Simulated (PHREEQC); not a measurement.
Part of a PHREEQC output (ion-association model, wateq4f.dat) (species under 1e-09 mol/kgw left out):

```
Initial solution 1.

-----------------------------Solution composition------------------------------

	Elements           Molality       Moles

	Cl                3.950e-03   3.950e-03
	Fe(3)             5.700e-03   5.700e-03
	S(6)              8.586e-03   8.586e-03
	Zn                3.650e-05   3.650e-05

----------------------------Description of solution----------------------------

                                       pH  =   2.462      Charge balance
                                       pe  =   4.000
                        Activity of water  =   1.000
                 Ionic strength (mol/kgw)  =   1.653e-02
                       Mass of water (kg)  =   1.000e+00
                 Total alkalinity (eq/kg)  =  -1.535e-02
                       Temperature (°C)  =  25.00
                  Electrical balance (eq)  =   1.314e-10
 Percent error, 100*(Cat-|An|)/(Cat+|An|)  =   0.00
                               Iterations  =  13
                                  Total H  = 1.110178e+02
                                  Total O  = 5.554125e+01

----------------------------Distribution of species----------------------------

                                               Log       Log       Log    mole V
   Species          Molality    Activity  Molality  Activity     Gamma  cm³/mol

   H+              3.850e-03   3.451e-03    -2.415    -2.462    -0.048      0.00
   H2O             5.551e+01   9.997e-01     1.744    -0.000     0.000     18.07
Cl            3.950e-03
   Cl-             3.918e-03   3.437e-03    -2.407    -2.464    -0.057     (0)
   FeCl+2          3.107e-05   1.887e-05    -4.508    -4.724    -0.217     (0)
   FeCl2+          3.293e-07   2.897e-07    -6.482    -6.538    -0.056     (0)
   ZnCl+           1.842e-07   1.619e-07    -6.735    -6.791    -0.056     (0)
Fe(3)         5.700e-03
   FeSO4+          4.298e-03   3.794e-03    -2.367    -2.421    -0.054     (0)
   FeOH+2          5.598e-04   3.400e-04    -3.252    -3.469    -0.217     (0)
   Fe+3            4.866e-04   1.818e-04    -3.313    -3.740    -0.428     (0)
   Fe(SO4)2-       1.795e-04   1.580e-04    -3.746    -3.801    -0.056     (0)
   FeHSO4+2        5.849e-05   3.506e-05    -4.233    -4.455    -0.222     (0)
   Fe(OH)2+        3.688e-05   3.261e-05    -4.433    -4.487    -0.053     (0)
   FeCl+2          3.107e-05   1.887e-05    -4.508    -4.724    -0.217     (0)
   Fe2(OH)2+4      2.410e-05   3.112e-06    -4.618    -5.507    -0.889     (0)
   Fe3(OH)4+5      5.194e-07   2.120e-08    -6.284    -7.674    -1.389     (0)
   FeCl2+          3.293e-07   2.897e-07    -6.482    -6.538    -0.056     (0)
   Fe(OH)3         1.212e-09   1.217e-09    -8.916    -8.915     0.002     (0)
S(6)          8.586e-03
   FeSO4+          4.298e-03   3.794e-03    -2.367    -2.421    -0.054     (0)
   SO4-2           3.138e-03   1.903e-03    -2.503    -2.721    -0.217     (0)
   HSO4-           7.250e-04   6.386e-04    -3.140    -3.195    -0.055     (0)
   Fe(SO4)2-       1.795e-04   1.580e-04    -3.746    -3.801    -0.056     (0)
   FeHSO4+2        5.849e-05   3.506e-05    -4.233    -4.455    -0.222     (0)
   ZnSO4           7.779e-06   7.808e-06    -5.109    -5.107     0.002     (0)
   Zn(SO4)2-2      2.015e-07   1.208e-07    -6.696    -6.918    -0.222     (0)
Zn            3.650e-05
   Zn+2            2.833e-05   1.750e-05    -4.548    -4.757    -0.209     (0)
   ZnSO4           7.779e-06   7.808e-06    -5.109    -5.107     0.002     (0)
   Zn(SO4)2-2      2.015e-07   1.208e-07    -6.696    -6.918    -0.222     (0)
   ZnCl+           1.842e-07   1.619e-07    -6.735    -6.791    -0.056     (0)

------------------------------Saturation indices-------------------------------

  Phase               SI** log IAP   log K(298 K,   1 atm)

  Bianchite        -5.71     -7.48   -1.76  ZnSO4:6H2O
  Fe(OH)2.7Cl.3     5.21      2.17   -3.04  Fe(OH)2.7Cl0.3
  Fe(OH)3(a)       -1.25      3.65    4.89  Fe(OH)3
  Goethite          4.65      3.65   -1.00  FeOOH
  Goslarite        -5.52     -7.48   -1.96  ZnSO4:7H2O
  H2(g)           -12.92    -16.07   -3.15  H2
  H2O(g)           -1.51     -0.00    1.51  H2O
  Hematite         11.30      7.29   -4.01  Fe2O3
  JarositeH         1.04     -4.35   -5.39  (H3O)Fe3(SO4)2(OH)6
  Maghemite         0.90      7.29    6.39  Fe2O3
  O2(g)           -57.34    -60.23   -2.89  O2
  Zincite(c)      -10.97      0.17   11.14  ZnO
  Zincosite       -10.49     -7.48    3.01  ZnSO4
  Zn(OH)2-a       -12.28      0.17   12.45  Zn(OH)2
  Zn(OH)2-b       -11.58      0.17   11.75  Zn(OH)2
  Zn(OH)2-c       -12.03      0.17   12.20  Zn(OH)2
  Zn(OH)2-e       -11.33      0.17   11.50  Zn(OH)2
  Zn(OH)2-g       -11.54      0.17   11.71  Zn(OH)2
  Zn2(OH)2SO4     -14.81     -7.31    7.50  Zn2(OH)2SO4
  Zn2(OH)3Cl      -19.79     -4.59   15.20  Zn2(OH)3Cl
  Zn3O(SO4)2      -33.81    -14.79   19.02  ZnO:2ZnSO4
  Zn4(OH)6SO4     -35.38     -6.98   28.40  Zn4(OH)6SO4
  Zn5(OH)8Cl2     -47.52     -9.02   38.50  Zn5(OH)8Cl2
  ZnCl2           -16.71     -9.68    7.03  ZnCl2
  ZnMetal         -38.51    -12.76   25.76  Zn
  ZnO(a)          -11.14      0.17   11.31  ZnO
  ZnSO4:H2O        -6.91     -7.48   -0.57  ZnSO4:H2O

**For a gas, SI = log10(fugacity). Fugacity = pressure * phi / 1 atm.
  For ideal gases, phi = 1.
```

### Question
What share of the Zn does its main species hold, and what mean charge does dissolved Zn carry?

### Answer
Zn+2 holds 78 % of the Zn; over all its species the charge per Zn is 1.55.

Precipitation was switched off in this run. Saturation is exceeded, for instance for Hematite (slow to form), Goethite (slow to form); the values hold only as long as no solid forms. Rows of some solids may be left out of the saturation table. The pe isn't typed and stays at its default of 4, so the indices of metals, sulfur and redox gases mean little.
